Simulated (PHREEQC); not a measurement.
PHREEQC input (ion-association model, phreeqc.dat):

```
SOLUTION 1
  temp 10
  units mol/kgw
  pH 7 charge
  S(6) 0.3894
  Zn 0.38
  Cl 0.0516
  Ca 0.0023
  Na 0.047
END
```

Output:

```
Initial solution 1.

-----------------------------Solution composition------------------------------

	Elements           Molality       Moles

	Ca                2.300e-03   2.300e-03
	Cl                5.160e-02   5.160e-02
	Na                4.700e-02   4.700e-02
	S(6)              3.894e-01   3.894e-01
	Zn                3.800e-01   3.800e-01

----------------------------Description of solution----------------------------

                                       pH  =   2.223      Charge balance
                                       pe  =   4.000
    Specific Conductance (µS/cm,  10°C)  = 15674
                        Density (g/cm³)  =   1.06477
                               Volume (L)  =   1.00047
                        Activity of water  =   0.990
                 Ionic strength (mol/kgw)  =   8.022e-01
                       Mass of water (kg)  =   1.000e+00
                 Total alkalinity (eq/kg)  =  -1.880e-02
                       Temperature (°C)  =  10.00
                  Electrical balance (eq)  =  -1.212e-12
 Percent error, 100*(Cat-|An|)/(Cat+|An|)  =  -0.00
                               Iterations  =  22
                                  Total H  = 1.110312e+02
                                  Total O  = 5.706382e+01

----------------------------Distribution of species----------------------------

                                               Log       Log       Log    mole V
   Species          Molality    Activity  Molality  Activity     Gamma  cm³/mol

   H+              7.945e-03   5.987e-03    -2.100    -2.223    -0.123      0.00
   OH-             8.079e-13   4.863e-13   -12.093   -12.313    -0.220     -3.43
   H2O             5.551e+01   9.897e-01     1.744    -0.005     0.000     18.02
Ca            2.300e-03
   Ca+2            1.367e-03   3.495e-04    -2.864    -3.457    -0.593    -17.16
   CaSO4           8.871e-04   1.067e-03    -3.052    -2.972     0.080      6.79
   CaHSO4+         4.542e-05   3.482e-05    -4.343    -4.458    -0.115     (0)
   CaOH+           1.251e-14   9.587e-15   -13.903   -14.018    -0.115     (0)
Cl            5.160e-02
   Cl-             4.918e-02   3.083e-02    -1.308    -1.511    -0.203     18.11
   ZnCl+           2.342e-03   1.459e-03    -2.630    -2.836    -0.206    -34.56
   ZnCl2           3.674e-05   4.419e-05    -4.435    -4.355     0.080    139.27
   ZnCl3-          2.233e-06   1.391e-06    -5.651    -5.857    -0.206      9.54
   ZnCl4-2         1.006e-07   1.896e-08    -6.997    -7.722    -0.725    147.29
   ZnOHCl          4.949e-09   5.953e-09    -8.305    -8.225     0.080     (0)
H(0)          4.938e-16
   H2              2.469e-16   2.970e-16   -15.608   -15.527     0.080     28.63
Na            4.700e-02
   Na+             4.292e-02   3.126e-02    -1.367    -1.505    -0.138     -1.26
   NaSO4-          4.081e-03   2.740e-03    -2.389    -2.562    -0.173     21.73
   NaOH            1.264e-24   1.520e-24   -23.898   -23.818     0.080     (0)
O(0)          0.000e+00
   O2              0.000e+00   0.000e+00   -66.512   -66.432     0.080     28.95
S(6)          3.894e-01
   ZnSO4           1.177e-01   1.416e-01    -0.929    -0.849     0.080     24.76
   SO4-2           1.105e-01   1.933e-02    -0.957    -1.714    -0.757     14.58
   Zn(SO4)2-2      7.272e-02   2.512e-02    -1.138    -1.600    -0.462    -17.52
   HSO4-           1.081e-02   8.287e-03    -1.966    -2.082    -0.115     39.58
   NaSO4-          4.081e-03   2.740e-03    -2.389    -2.562    -0.173     21.73
   CaSO4           8.871e-04   1.067e-03    -3.052    -2.972     0.080      6.79
   CaHSO4+         4.542e-05   3.482e-05    -4.343    -4.458    -0.115     (0)
Zn            3.800e-01
   Zn+2            1.872e-01   3.528e-02    -0.728    -1.453    -0.725    -23.17
   ZnSO4           1.177e-01   1.416e-01    -0.929    -0.849     0.080     24.76
   Zn(SO4)2-2      7.272e-02   2.512e-02    -1.138    -1.600    -0.462    -17.52
   ZnCl+           2.342e-03   1.459e-03    -2.630    -2.836    -0.206    -34.56
   ZnCl2           3.674e-05   4.419e-05    -4.435    -4.355     0.080    139.27
   ZnCl3-          2.233e-06   1.391e-06    -5.651    -5.857    -0.206      9.54
   ZnCl4-2         1.006e-07   1.896e-08    -6.997    -7.722    -0.725    147.29
   ZnOHCl          4.949e-09   5.953e-09    -8.305    -8.225     0.080     (0)
   ZnOH+           2.517e-09   1.929e-09    -8.599    -8.715    -0.115     (0)
   Zn(OH)2         1.009e-14   1.213e-14   -13.996   -13.916     0.080     (0)
   Zn(OH)3-        8.274e-24   6.343e-24   -23.082   -23.198    -0.115     (0)
   Zn(OH)4-2       4.811e-34   1.662e-34   -33.318   -33.779    -0.462     (0)

------------------------------Saturation indices-------------------------------

  Phase               SI** log IAP   log K(283 K,   1 atm)

  Gypsum           -0.59     -5.18   -4.59  CaSO4:2H2O
  H2(g)           -12.47    -15.53   -3.05  H2
  H2O(g)           -1.92     -0.00    1.91  H2O
  Halite           -4.57     -3.02    1.56  NaCl
  O2(g)           -63.67    -66.43   -2.77  O2
  Zn(OH)2(e)       -8.52      2.98   11.50  Zn(OH)2

**For a gas, SI = log10(fugacity). Fugacity = pressure * phi / 1 atm.
  For ideal gases, phi = 1.
```

This is a speciation only: nothing precipitates in the calculation. Ionic strength above about 0.7 mol/kgw puts this run outside the model's range. Complexes and solids missing from the database can't appear. Constants without temperature data keep their 25 °C values here. Rows of some solids may be left out of the saturation table. The pe isn't typed and stays at its default of 4, so the indices of metals, sulfur and redox gases mean little. The printed conductance leaves out ions that have no diffusion coefficient in the database. Solids whose constants lack an enthalpy keep their 25 °C log K in the table.
